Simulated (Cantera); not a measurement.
Gas-phase reforming

An isothermal, constant-pressure homogeneous reactor starts with 29.2 % CH₄, 46.8 % CO₂, 24.0 % H₂, at 1998 K and 0.490 bar.

Computed with Cantera and GRI-Mech 3.0 (53 species, 325 reactions).

```
t (s)       x CH₄   x CO₂   x H₂   x CH₂CO      x OH   x CH₂O    x H₂O₂
--------  -------  ------  -----  --------  --------  -------  --------
0.000600   0.0785   0.273  0.337   7.31e-5   4.38e-5  5.61e-5  2.14e-11
0.00165    0.0250   0.134  0.289  0.000145   8.31e-5  2.45e-5  7.06e-11
0.00452    0.0101  0.0638  0.282  0.000138  0.000102  1.12e-5  1.03e-10
0.0124    0.00762  0.0457  0.334   6.31e-5   7.17e-5  4.84e-6  5.12e-11
0.0340    0.00457  0.0311  0.387   1.87e-5   4.68e-5  1.59e-6  2.19e-11
0.0933    0.00156  0.0228  0.421   2.70e-6   3.36e-5  3.80e-7  1.13e-11
0.256     3.54e-5  0.0210  0.429   2.37e-8   3.12e-5  4.62e-8  9.77e-12
0.703     4.19e-9  0.0209  0.429  1.68e-12   3.14e-5  3.92e-8  9.88e-12
1.93      4.19e-9  0.0209  0.429  1.68e-12   3.14e-5  3.92e-8  9.88e-12
5.29      4.19e-9  0.0209  0.429  1.68e-12   3.14e-5  3.92e-8  9.88e-12
14.5      4.19e-9  0.0209  0.429  1.68e-12   3.14e-5  3.92e-8  9.88e-12
39.8      4.19e-9  0.0209  0.429  1.68e-12   3.14e-5  3.92e-8  9.88e-12
109       4.19e-9  0.0209  0.429  1.68e-12   3.14e-5  3.92e-8  9.88e-12
300       4.19e-9  0.0209  0.429  1.68e-12   3.14e-5  3.92e-8  9.88e-12
```
x: mole fraction; the columns are a selection and need not sum to one.

Equilibrium at this temperature and pressure: CH₄ 4.82e-9, CO₂ 0.0209, H₂ 0.429, CH₂CO 1.93e-12, OH 3.14e-5, CH₂O 3.92e-8, H₂O₂ 9.88e-12 (gas phase only).
